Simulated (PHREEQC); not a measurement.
**Reverse-osmosis reject: speciation**

Synthetic water in mmol/kgw, 25 °C, pH 6.33, pe 1.5:

| constituent | mmol/kgw |
|---|---|
| Na | 57 |
| K | 2.59 |
| Ca | 4.5 |
| Mg | 8.04 |
| Cl | 25.5 |
| S(6) | 24.2 |
| Alkalinity (meq/kgw) | 13.1 |
| Sr | 0.183 |
| N(-3) | 0.423 |
| Ba | 0.06 |

Na is adjusted to close the charge balance.
Valence states are taken as typed.

All values are PHREEQC results (ion-association model, wateq4f.dat), not measurements.

* **ionic strength**: 0.101 mol/kgw

```json
[
 {"species": "Na+", "molality": "0.0563", "activity": "0.0441", "log γ": "-0.107"},
 {"species": "Cl-", "molality": "0.0255", "activity": "0.0195", "log γ": "-0.117"},
 {"species": "SO4-2", "molality": "0.0177", "activity": "0.00659", "log γ": "-0.430"},
 {"species": "HCO3-", "molality": "0.0124", "activity": "0.00975", "log γ": "-0.104"},
 {"species": "CO2", "molality": "0.0100", "activity": "0.0103", "log γ": "0.010"},
 {"species": "Mg+2", "molality": "0.00481", "activity": "0.00195", "log γ": "-0.392"},
 {"species": "MgSO4", "molality": "0.00294", "activity": "0.00301", "log γ": "0.010"},
 {"species": "Ca+2", "molality": "0.00288", "activity": "0.00112", "log γ": "-0.409"}
]
```

Precipitation was switched off in this run. Examples of supersaturated solids here: Barite, Celestite. Others may be too.
